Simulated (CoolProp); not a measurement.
A single-stage vapour-compression cycle with the fluid: evaporating at 270.15 K (dew point), condensing at 329.15 K (bubble point), superheat 5 K, subcooling 8 K, compressor efficiency 0.85, no pressure losses. The same conditions are run with several fluids, on thermodynamics alone (safety and materials aside).

Computed with CoolProp (reference Helmholtz-energy equation of state of each fluid (R245ca: Zhou 2016; n-butane: Bücker 2006; R404A: Lemmon 2003; chloromethane (R40): Thol 2014; 1-butene: Lemmon 2005; R236EA: Rui 2013)). Blends and air are pseudo-pure fits.

| fluid | cooling COP | pressure ratio | discharge temperature (K) | refrigerating effect (kJ/kg) | volumetric capacity (kJ/m³) |
|---|---|---|---|---|---|
| R245ca | 3.20 | 9.87 | 333.7 | 154 | 270 |
| n-butane | … | … | 334.2 | 272 | 659 |
| R404A | 2.57 | 4.85 | 344.9 | 96.1 | 2580 |
| chloromethane (R40) | … | 5.58 | 402.9 | … | 1780 |
| 1-butene | 3.20 | … | 341.5 | 279 | 822 |
| R236EA | 3.03 | 7.86 | 329.2 | … | 517 |

Some entries are withheld; supply them.


- n-butane, cooling COP: 3.17
- n-butane, pressure ratio: 6.28
- chloromethane (R40), cooling COP: 3.21
- chloromethane (R40), refrigerating effect (kJ/kg): 327
- 1-butene, pressure ratio: 6.01
- R236EA, refrigerating effect (kJ/kg): 110

The compression ends wet for: R236EA.
